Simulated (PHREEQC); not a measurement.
Model water analysis in mg/L, 25 °C, pH 5.92, pe 0.6: Na 6.37; K 0.854; Ca 0.585; Mg 0.213; Cl 2.66; S(6) as SO4 5.42; Alkalinity as HCO3 9.05; Sr 0.0116; Ba 0.101; Fe(2) 0.539.

Cl is adjusted to close the charge balance.
Valence states are taken as typed.

Equilibrium calculation in PHREEQC: ion-association model, phreeqc.dat.

```json
[
 {"quantity": "FeHCO3+ (mol/kgw)", "before": "1.28e-7", "after": "1.04e-6"},
 {"quantity": "CaSO4 (mol/kgw)", "before": "1.19e-7", "after": "9.10e-7"},
 {"quantity": "MgSO4 (mol/kgw)", "before": "9.37e-8", "after": "7.18e-7"},
 {"quantity": "FeSO4 (mol/kgw)", "before": "7.75e-8", "after": "5.86e-7"},
 {"quantity": "SI of Siderite (FeCO3)", "before": "-2.42", "after": "-1.52"}
]
```

Question: Which change was made?
A. Mg from 0.213 to 0.426 mg/L
B. all concentrations times 3 at the same typed pH
C. pH from 5.92 to 6.92 at the same alkalinity
D. Ca from 0.585 to 1.75 mg/L

Answer: B, all concentrations times 3 at the same typed pH

This is a speciation only: nothing precipitates in the calculation. Some of these states are supersaturated (in Barite, for instance).
